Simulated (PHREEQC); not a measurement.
PHREEQC input (ion-association model, phreeqc.dat):

```
SOLUTION 1
  temp 50
  units mmol/kgw
  pH 7 charge
  S(6) 32.6
  Fe(2) 28
  Mn(2) 1.2
END
```

Output (species under 1e-12 mol/kgw left out):

```
Initial solution 1.

-----------------------------Solution composition------------------------------

	Elements           Molality       Moles

	Fe(2)             2.800e-02   2.800e-02
	Mn(2)             1.200e-03   1.200e-03
	S(6)              3.260e-02   3.260e-02

----------------------------Description of solution----------------------------

                                       pH  =   2.612      Charge balance
                                       pe  =   4.000
    Specific Conductance (µS/cm,  50°C)  = 6817
                        Density (g/cm³)  =   0.99264
                               Volume (L)  =   1.01221
                        Activity of water  =   0.999
                 Ionic strength (mol/kgw)  =   6.900e-02
                       Mass of water (kg)  =   1.000e+00
                 Total alkalinity (eq/kg)  =  -6.800e-03
                       Temperature (°C)  =  50.00
                  Electrical balance (eq)  =   1.161e-12
 Percent error, 100*(Cat-|An|)/(Cat+|An|)  =   0.00
                               Iterations  =   9
                                  Total H  = 1.110192e+02
                                  Total O  = 5.563662e+01

----------------------------Distribution of species----------------------------

                                               Log       Log       Log    mole V
   Species          Molality    Activity  Molality  Activity     Gamma  cm³/mol

   H+              2.931e-03   2.446e-03    -2.533    -2.612    -0.079      0.00
   OH-             2.864e-11   2.236e-11   -10.543   -10.651    -0.108     -3.45
   H2O             5.551e+01   9.991e-01     1.744    -0.000     0.000     18.23
Fe(2)         2.800e-02
   Fe+2            1.581e-02   6.768e-03    -1.801    -2.170    -0.368    -20.36
   FeSO4           1.190e-02   1.209e-02    -1.924    -1.918     0.007     -0.31
   FeHSO4+         2.911e-04   2.311e-04    -3.536    -3.636    -0.100     (0)
   FeOH+           6.135e-09   4.899e-09    -8.212    -8.310    -0.098     (0)
Mn(2)         1.200e-03
   Mn+2            6.793e-04   2.908e-04    -3.168    -3.536    -0.368    -18.45
   MnSO4           5.207e-04   5.291e-04    -3.283    -3.277     0.007     14.41
   MnOH+           2.506e-11   2.001e-11   -10.601   -10.699    -0.098     (0)
S(6)          3.260e-02
   SO4-2           1.631e-02   6.589e-03    -1.788    -2.181    -0.394     17.16
   FeSO4           1.190e-02   1.209e-02    -1.924    -1.918     0.007     -0.31
   HSO4-           3.578e-03   2.841e-03    -2.446    -2.547    -0.100     41.53
   MnSO4           5.207e-04   5.291e-04    -3.283    -3.277     0.007     14.41
   FeHSO4+         2.911e-04   2.311e-04    -3.536    -3.636    -0.100     (0)

------------------------------Saturation indices-------------------------------

  Phase               SI** log IAP   log K(323 K,   1 atm)

  H2(g)           -13.34    -16.47   -3.14  H2
  H2O(g)           -0.92     -0.00    0.92  H2O
  Hausmannite     -37.04     18.28   55.32  Mn3O4
  Manganite       -17.04      8.30   25.34  MnOOH
  Melanterite      -2.40     -4.35   -1.95  FeSO4:7H2O
  O2(g)           -48.96    -51.99   -3.03  O2
  Pyrochroite     -13.51      1.69   15.20  Mn(OH)2
  Pyrolusite      -22.78     14.91   37.69  MnO2:H2O

**For a gas, SI = log10(fugacity). Fugacity = pressure * phi / 1 atm.
  For ideal gases, phi = 1.
```

Precipitation was switched off in this run. Complexes and solids missing from the database can't appear. At this temperature some constants are extrapolated from 25 °C, and those without enthalpy data are left unchanged. Rows of some solids may be left out of the saturation table. The pe isn't typed and stays at its default of 4, so the indices of metals, sulfur and redox gases mean little. Solids whose constants lack an enthalpy keep their 25 °C log K in the table.
